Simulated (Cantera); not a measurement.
SiC + C + N2 (sublimation and decomposition of ceramics)

Feed: 1 mol SiC, 0.25 mol C, 5.5 mol N2.

These are equilibrium values from Cantera (NASA tables, ideal gas, pure condensed phases), not measurements of a reactor. Candidate condensed phases: C, Si, SiC, Si3N4; 20 gas species. N2 is the only nitrogen source here; it is nearly inert below about 1500 K, so the nitride shown seldom forms there in practice. The numbers say what is thermodynamically allowed, not how fast it happens.

Problem. Map the stable condensed phases over T = 1200, 1275, 1350, 1425, 1500, 1575, 1650, 1725, 1800, 1875, 1950, 2025, 2100, 2175 °C and P in Pa = 1, 10, 100, 1000, 10000, 100000, 1000000.

Solution. 
```
T in °C \ P in Pa
               1      10     100    1000   10000  100000 1000000
   2175        A       A       A       B       B       B       B
   2100        A       A       A       B       B       B       B
   2025        A       A       A       B       B       B       B
   1950        A       A       B       B       B       B       B
   1875        A       A       B       B       B       B       B
   1800        A       B       B       B       B       B       B
   1725        A       B       B       B       B       B       B
   1650        B       B       B       B       B       B       C
   1575        B       B       B       B       B       B       C
   1500        B       B       B       B       B       B       C
   1425        B       B       B       B       B       C       C
   1350        B       B       B       B       B       C       C
   1275        B       B       B       B       B       C       C
   1200        B       B       B       B       C       C       C
```
A: C; B: C + SiC; C: C + Si3N4.
